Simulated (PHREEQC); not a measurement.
## Metal-bearing waste water: an equilibrium model

A solution holds 0.072 mol ZnSO4, 3.6e-05 mol CuCl2, 0.00065 mol NaHCO3 and 0.081 mol NaCl per kg of water, at 25 °C. Closed to the air; pH follows from the charge balance.

The numbers come from PHREEQC with the ion-association model, wateq4f.dat.

Question: Give the saturation index SI = log(IAP/K) of Goslarite (ZnSO4:7H2O), Antlerite (Cu3(OH)4SO4), Atacamite (Cu2(OH)3Cl), Malachite (Cu2(OH)2CO3), before anything precipitates. Which could form?

Answer: Goslarite -2.02; Antlerite -0.42; Atacamite +0.14; Malachite -0.26. Supersaturated: Atacamite. (pH 6.37.)

A positive SI says that a solid can form, not how fast.
